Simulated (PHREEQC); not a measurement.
Make-up at 25 °C: 0.0022 mol/kgw Na3PO4 and 0.035 mol/kgw KI. Closed to the air; pH follows from the charge balance.

Equilibrium calculation in PHREEQC: ion-association model, wateq4f.dat.

```json
{
  "pH": "11.19",
  "ionic_strength": "0.0443 mol/kgw",
  "total_alkalinity": "4.40 meq/kg"
}
```

```
species  molality  activity   log γ
-------  --------  --------  ------
I-         0.0350    0.0290  -0.082
K+         0.0349    0.0287  -0.086
Na+       0.00659   0.00547  -0.081
OH-       0.00188   0.00154  -0.086
HPO4-2    0.00181  0.000870  -0.319
PO4-3    0.000316   6.06e-5  -0.718
KHPO4-    5.83e-5   4.87e-5  -0.078
NaHPO4-   1.11e-5   9.28e-6  -0.078
```

No solid was allowed to form. Complexes and solids missing from the database can't appear. H3PO4, which wateq4f.dat lacks, is added to it with the constant of phreeqc.dat.
